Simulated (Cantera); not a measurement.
Input: 1 mol SiC, 0.14 mol CO₂, 1.6 mol N₂.

Equilibrium computed with Cantera from the NASA thermochemical tables; the gas is ideal and each condensed phase is pure. Candidate condensed phases: C, Si, SiC, SiO₂, Si₂N₂O, Si₃N₄; 34 gas species. N₂ is the only nitrogen source here; it is nearly inert below about 1500 K, so the nitride shown seldom forms there in practice. Mutual solubility and eutectic melting of coexisting phases are not modelled. Kinetics and transport are ignored.

Stable condensed phases, one row left out:

```
T in °C \ P in Pa
            0.10    0.60     3.6      22     130     770    4600   28000  170000 1000000
   1800        A       A       B       C       C       C       C       C       D       E
   1750        A       A       B       C       C       C       C       C       D       E
   1700        A       B       C       C       C       C       C       D       D       E
   1650        A       B       C       C       C       C       C       D       D       F
   1600        B       C       C       C       C       C       C       D       E       F
   1550        B       C       C       C       C       C       D       D       E       F
   1500        C       C       C       C       C       C       D       D       E       F
   1400        C       C       C       C       C       D       D       E       F       F
   1350        C       C       C       C       D       D       E       E       F       F
   1300        C       C       C       C       D       D       E       F       F       F
   1250        C       C       C       D       D       E       E       F       F       F
   1200        C       C       C       D       D       E       E       F       F       F
```

A: C; B: C + SiC; C: SiC; D: SiC + Si₂N₂O; E: C + SiC + Si₂N₂O; F: C + Si₂N₂O + Si₃N₄.

Give the row for 1450 °C.

0.10: SiC; 0.60: SiC; 3.6: SiC; 22: SiC; 130: SiC; 770: SiC + Si₂N₂O; 4600: SiC + Si₂N₂O; 28000: C + SiC + Si₂N₂O; 170000: C + Si₂N₂O + Si₃N₄; 1000000: C + Si₂N₂O + Si₃N₄.
